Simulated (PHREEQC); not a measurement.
PHREEQC input (ion-association model, wateq4f.dat):

```
SOLUTION_SPECIES
  PO4-3 + 3H+ = H3PO4  # constants of phreeqc.dat
    -log_k 21.721
    -delta_h -10.1 kJ
SOLUTION 1
  temp 6.2
  units mmol/kgw
  pH 7 charge
  S(6) 2.4
  Fe(2) 2.4
  P 1.4
  Na 10.5
  Cl 9.1
  C(4) 1 CO2(g) -3.5
END
```

Output:

```
Initial solution 1.

-----------------------------Solution composition------------------------------

	Elements           Molality       Moles

	C(4)              1.990e-05   1.990e-05  Equilibrium with CO2(g)
	Cl                9.100e-03   9.100e-03
	Fe(2)             2.400e-03   2.400e-03
	Na                1.050e-02   1.050e-02
	P                 1.400e-03   1.400e-03
	S(6)              2.400e-03   2.400e-03

----------------------------Description of solution----------------------------

                                       pH  =   4.845      Charge balance
                                       pe  =   4.000
                        Activity of water  =   1.000
                 Ionic strength (mol/kgw)  =   1.830e-02
                       Mass of water (kg)  =   1.000e+00
                 Total alkalinity (eq/kg)  =   3.841e-16
                       Total CO2 (mol/kg)  =   1.990e-05
                       Temperature (°C)  =   6.20
                  Electrical balance (eq)  =   2.992e-16
 Percent error, 100*(Cat-|An|)/(Cat+|An|)  =   0.00
                               Iterations  =  11
                                  Total H  = 1.110152e+02
                                  Total O  = 5.552146e+01

----------------------------Distribution of species----------------------------

                                               Log       Log       Log    mole V
   Species          Molality    Activity  Molality  Activity     Gamma  cm³/mol

   H+              1.596e-05   1.429e-05    -4.797    -4.845    -0.048      0.00
   OH-             1.656e-10   1.449e-10    -9.781    -9.839    -0.058     (0)
   H2O             5.551e+01   9.996e-01     1.744    -0.000     0.000     18.02
C(4)          1.990e-05
   CO2             1.936e-05   1.945e-05    -4.713    -4.711     0.002     (0)
   HCO3-           4.840e-07   4.273e-07    -6.315    -6.369    -0.054     (0)
   FeHCO3+         5.152e-08   4.526e-08    -7.288    -7.344    -0.056     (0)
   NaHCO3          2.198e-09   2.207e-09    -8.658    -8.656     0.002     (0)
   FeCO3           2.193e-11   2.202e-11   -10.659   -10.657     0.002     (0)
   CO3-2           1.427e-12   8.668e-13   -11.846   -12.062    -0.216     (0)
   NaCO3-          6.104e-14   5.389e-14   -13.214   -13.268    -0.054     (0)
Cl            9.100e-03
   Cl-             9.087e-03   7.955e-03    -2.042    -2.099    -0.058     (0)
   FeCl+           1.320e-05   1.163e-05    -4.879    -4.934    -0.055     (0)
Fe(2)         2.400e-03
   Fe+2            1.725e-03   1.059e-03    -2.763    -2.975    -0.212     (0)
   FeH2PO4+        4.787e-04   4.226e-04    -3.320    -3.374    -0.054     (0)
   FeSO4           1.697e-04   1.704e-04    -3.770    -3.768     0.002     (0)
   FeCl+           1.320e-05   1.163e-05    -4.879    -4.934    -0.055     (0)
   FeHPO4          1.298e-05   1.303e-05    -4.887    -4.885     0.002     (0)
   FeHCO3+         5.152e-08   4.526e-08    -7.288    -7.344    -0.056     (0)
   FeHSO4+         1.806e-08   1.587e-08    -7.743    -7.799    -0.056     (0)
   FeOH+           5.935e-09   5.231e-09    -8.227    -8.281    -0.055     (0)
   FeCO3           2.193e-11   2.202e-11   -10.659   -10.657     0.002     (0)
   Fe(OH)2         5.414e-16   5.437e-16   -15.266   -15.265     0.002     (0)
   Fe(OH)3-        1.316e-21   1.160e-21   -20.881   -20.936    -0.055     (0)
H(0)          3.517e-21
   H2              1.758e-21   1.766e-21   -20.755   -20.753     0.002     (0)
Na            1.050e-02
   Na+             1.044e-02   9.186e-03    -1.981    -2.037    -0.056     (0)
   NaSO4-          5.997e-05   5.295e-05    -4.222    -4.276    -0.054     (0)
   NaHPO4-         6.271e-08   5.536e-08    -7.203    -7.257    -0.054     (0)
   NaHCO3          2.198e-09   2.207e-09    -8.658    -8.656     0.002     (0)
   NaCO3-          6.104e-14   5.389e-14   -13.214   -13.268    -0.054     (0)
O(0)          0.000e+00
   O2              0.000e+00   0.000e+00   -57.352   -57.350     0.002     (0)
P             1.400e-03
   H2PO4-          9.018e-04   7.962e-04    -3.045    -3.099    -0.054     (0)
   FeH2PO4+        4.787e-04   4.226e-04    -3.320    -3.374    -0.054     (0)
   FeHPO4          1.298e-05   1.303e-05    -4.887    -4.885     0.002     (0)
   HPO4-2          5.124e-06   3.091e-06    -5.290    -5.510    -0.220     (0)
   H3PO4           1.313e-06   1.319e-06    -5.882    -5.880     0.002     (0)
   NaHPO4-         6.271e-08   5.536e-08    -7.203    -7.257    -0.054     (0)
   PO4-3           2.036e-13   6.529e-14   -12.691   -13.185    -0.494     (0)
S(6)          2.400e-03
   SO4-2           2.169e-03   1.306e-03    -2.664    -2.884    -0.220     (0)
   FeSO4           1.697e-04   1.704e-04    -3.770    -3.768     0.002     (0)
   NaSO4-          5.997e-05   5.295e-05    -4.222    -4.276    -0.054     (0)
   HSO4-           1.417e-06   1.246e-06    -5.849    -5.904    -0.056     (0)
   FeHSO4+         1.806e-08   1.587e-08    -7.743    -7.799    -0.056     (0)

------------------------------Saturation indices-------------------------------

  Phase               SI** log IAP   log K(279 K,   1 atm)

  CO2(g)           -3.50     -4.71   -1.21  CO2
  H2(g)           -17.69    -20.75   -3.06  H2
  H2O(g)           -2.03     -0.00    2.03  H2O
  Halite           -5.67     -4.14    1.54  NaCl
  Melanterite      -3.39     -5.86   -2.47  FeSO4:7H2O
  Mirabilite       -4.91     -6.96   -2.05  Na2SO4:10H2O
  Nahcolite        -7.67     -8.41   -0.73  NaHCO3
  Natron          -14.05    -16.14   -2.09  Na2CO3:10H2O
  O2(g)           -54.62    -57.35   -2.73  O2
  Siderite         -4.27    -15.04  -10.77  FeCO3
  Siderite(d)(3)   -4.59    -15.04  -10.45  FeCO3
  Thenardite       -6.81     -6.96   -0.15  Na2SO4
  Thermonatrite   -16.40    -16.14    0.26  Na2CO3:H2O
  Trona           -24.64    -24.54    0.09  NaHCO3:Na2CO3:2H2O
  Vivianite         0.70    -35.30  -36.00  Fe3(PO4)2:8H2O

**For a gas, SI = log10(fugacity). Fugacity = pressure * phi / 1 atm.
  For ideal gases, phi = 1.
```

No solid was allowed to form. H3PO4, which wateq4f.dat lacks, is added to it with the constant of phreeqc.dat. Away from 25 °C the constants follow the database's enthalpies or fits; those with neither stay at their 25 °C values. Rows of some solids may be left out of the saturation table. The pe isn't typed and stays at its default of 4, so the indices of metals, sulfur and redox gases mean little. Solids whose constants lack an enthalpy keep their 25 °C log K in the table.
